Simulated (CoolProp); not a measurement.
A single-stage vapour-compression cycle with diethyl ether: evaporating at 310.15 K (dew point), condensing at 365.15 K (bubble point), superheat 10 K, subcooling 2 K, compressor efficiency 0.65, no pressure losses. Each further row changes one setting.

Values from CoolProp's reference Helmholtz-energy equation of state, Thol 2014.

```csv
case,cooling COP,pressure ratio,discharge temperature (K),refrigerating effect (kJ/kg),volumetric capacity (kJ/m³)
as stated,2.84,4.90,375.2,242,779
evaporating temperature 315.15 K,3.26,4.13,(withheld),249,944
condensing temperature 360.15 K,3.24,4.33,370.8,255,821
subcooling 7 K,(withheld),4.90,375.2,255,821
superheat 20 K,2.93,4.90,(withheld),(withheld),807
compressor efficiency 0.55,2.40,4.90,(withheld),242,779
```

### Question
Some entries are withheld; supply them.

### Answer

- evaporating temperature 315.15 K, discharge temperature (K): 374.7
- subcooling 7 K, cooling COP: 2.99
- superheat 20 K, discharge temperature (K): 385.5
- superheat 20 K, refrigerating effect (kJ/kg): 260
- compressor efficiency 0.55, discharge temperature (K): 382.6
